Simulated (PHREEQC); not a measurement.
Solution (20 °C): 37 mmol/kgw HF, 16 mmol/kgw (CH3)4NF and 7.6 mmol/kgw H3PO4. Closed to the air; pH follows from the charge balance.

Computed with PHREEQC (ion-association model, wateq4f.dat).

No solid was allowed to form.

Task: Order these F species by the share of F that they hold, largest first: HF2-, H2F2, F-, HF.

Result: HF (61 %), F- (22 %), H2F2 (12 %), HF2- (5.1 %)

The pH is 2.62 and the ionic strength 0.0187 mol/kgw. (CH3)4N+ isn't in the database: it is added as a free cation with an ion size of 4 Å. wateq4f.dat counts part of the HF as a dimer, H2F2, which phreeqc.dat doesn't know; its constant is uncertain. H3PO4, which wateq4f.dat lacks, is added to it with the constant of phreeqc.dat.
